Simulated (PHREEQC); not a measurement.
Part of a PHREEQC output (ion-association model, phreeqc.dat) (species under 1e-09 mol/kgw left out):

```
Initial solution 1.

-----------------------------Solution composition------------------------------

	Elements           Molality       Moles

	F                 4.701e-01   4.701e-01
	K                 7.500e-05   7.500e-05
	S(6)              1.100e-03   1.100e-03
	Si                6.700e-02   6.700e-02

----------------------------Description of solution----------------------------

                                       pH  =   0.964      Charge balance
                                       pe  =   4.000
    Specific Conductance (µS/cm,  20°C)  = 33426
                        Density (g/cm³)  =   1.00550
                               Volume (L)  =   1.00560
                        Activity of water  =   0.995
                 Ionic strength (mol/kgw)  =   2.034e-01
                       Mass of water (kg)  =   1.000e+00
                 Total alkalinity (eq/kg)  =  -4.722e-01
                       Temperature (°C)  =  20.00
                  Electrical balance (eq)  =  -2.804e-13
 Percent error, 100*(Cat-|An|)/(Cat+|An|)  =  -0.00
                               Iterations  =  11
                                  Total H  = 1.112166e+02
                                  Total O  = 5.551062e+01

----------------------------Distribution of species----------------------------

                                               Log       Log       Log    mole V
   Species          Molality    Activity  Molality  Activity     Gamma  cm³/mol

   H+              1.361e-01   1.086e-01    -0.866    -0.964    -0.098      0.00
   H2O             5.551e+01   9.954e-01     1.744    -0.002     0.000     18.05
F             4.701e-01
   HF              6.708e-02   7.030e-02    -1.173    -1.153     0.020     12.26
   SiF6-2          6.700e-02   2.002e-02    -1.174    -1.699    -0.525     43.74
   F-              6.668e-04   4.717e-04    -3.176    -3.326    -0.150     -1.01
   HF2-            1.632e-04   1.220e-04    -3.787    -3.914    -0.126     22.19
K             7.500e-05
   K+              7.497e-05   5.341e-05    -4.125    -4.272    -0.147      9.17
   KSO4-           3.141e-08   2.345e-08    -7.503    -7.630    -0.127     34.34
S(6)          1.100e-03
   HSO4-           8.671e-04   6.482e-04    -3.062    -3.188    -0.126     40.27
   SO4-2           2.329e-04   6.830e-05    -3.633    -4.166    -0.533     15.31
   KSO4-           3.141e-08   2.345e-08    -7.503    -7.630    -0.127     34.34
Si            6.700e-02
   SiF6-2          6.700e-02   2.002e-02    -1.174    -1.699    -0.525     43.74
   H4SiO4          5.057e-09   5.300e-09    -8.296    -8.276     0.020     52.53

------------------------------Saturation indices-------------------------------

  Phase               SI** log IAP   log K(293 K,   1 atm)

  Chalcedony       -4.66     -8.27   -3.61  SiO2
  H2(g)            -9.97    -13.06   -3.09  H2
  H2O(g)           -1.64     -0.00    1.63  H2O
  O2(g)           -65.06    -67.91   -2.85  O2
  Quartz           -4.22     -8.27   -4.06  SiO2
  SiO2(a)          -5.52     -8.27   -2.75  SiO2

**For a gas, SI = log10(fugacity). Fugacity = pressure * phi / 1 atm.
  For ideal gases, phi = 1.
```

Question: What share of the F does its main species hold, and what mean charge does dissolved F carry?

Answer: SiF6-2 holds 86 % of the F; over all its species the charge per F is -0.29.

This is a speciation only: nothing precipitates in the calculation. Complexes and solids missing from the database can't appear. SiF6-2 is the database's only silicon fluoride. Rows of some solids may be left out of the saturation table. The pe isn't typed and stays at its default of 4, so the indices of metals, sulfur and redox gases mean little. The printed conductance leaves out ions that have no diffusion coefficient in the database.
